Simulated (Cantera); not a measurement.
Input (Python, Cantera):

```python
import numpy as np
import cantera as ct

gas = ct.Solution("gri30.yaml")
gas.TPX = 775, 1000000, {'C2H6': 1, 'O2': 5.22, 'N2': 19.6}
inlet = ct.Reservoir(gas, clone=True)
gas.equilibrate("HP")  # start burning
reactor = ct.IdealGasConstPressureReactor(gas, energy="on", clone=False)
exhaust = ct.Reservoir(gas, clone=True)
tau = [0.42, 0.17, 0.073, 0.03, 0.013, 0.0053, 0.0022, 0.00092, 0.00038, 0.00016, 6.7e-05, 2.8e-05][0]
for a, b in ((inlet, reactor), (reactor, exhaust)):
    ct.MassFlowController(a, b, mdot=lambda t: reactor.mass / tau)
net = ct.ReactorNet([reactor])
show = ['C2H6', 'O2', 'NO2', 'H2O', 'CH3']

rows = []
print(f"{'tau/s':>10s}{'T/K':>9s}" + "".join(f"{s:>11s}" for s in show))
for tau in [0.42, 0.17, 0.073, 0.03, 0.013, 0.0053, 0.0022, 0.00092, 0.00038, 0.00016, 6.7e-05, 2.8e-05]:
    net.initial_time = 0.0
    net.advance(30 * tau)
    before = gas.X
    net.advance(40 * tau)
    drift = np.max(np.abs(gas.X - before) / (gas.X + 1e-9))
    rows.append([gas.T, *gas[show].X, drift])
    print(f"{tau:10.3e}{gas.T:9.1f}" + "".join(f"{x:11.3e}" for x in gas[show].X))
```

It prints:

```
     tau/s      T/K       C2H6         O2        NO2        H2O        CH3
 4.200e-01   2184.2  1.144e-08  6.248e-02  1.130e-05  1.127e-01  2.524e-08
 1.700e-01   2186.6  2.780e-08  6.306e-02  8.759e-06  1.127e-01  6.153e-08
 7.300e-02   2189.0  6.349e-08  6.369e-02  5.979e-06  1.126e-01  1.405e-07
 3.000e-02   2190.8  1.511e-07  6.426e-02  3.494e-06  1.126e-01  3.314e-07
 1.300e-02   2191.2  3.402e-07  6.463e-02  1.970e-06  1.125e-01  7.254e-07
 5.300e-03   2189.5  8.011e-07  6.490e-02  1.091e-06  1.124e-01  1.595e-06
 2.200e-03   2184.6  1.798e-06  6.514e-02  6.914e-07  1.121e-01  3.162e-06
 9.200e-04   2175.0  3.845e-06  6.549e-02  5.083e-07  1.116e-01  5.679e-06
 3.800e-04   2157.8  8.010e-06  6.610e-02  3.934e-07  1.109e-01  9.835e-06
 1.600e-04   2130.5  1.621e-05  6.720e-02  2.866e-07  1.097e-01  1.741e-05
 6.700e-05   2087.9  3.374e-05  6.924e-02  1.853e-07  1.082e-01  3.372e-05
 2.800e-05   2020.4  7.750e-05  7.324e-02  1.048e-07  1.062e-01  7.388e-05
```

Computed with Cantera and GRI-Mech 3.0 (53 species, 325 reactions).
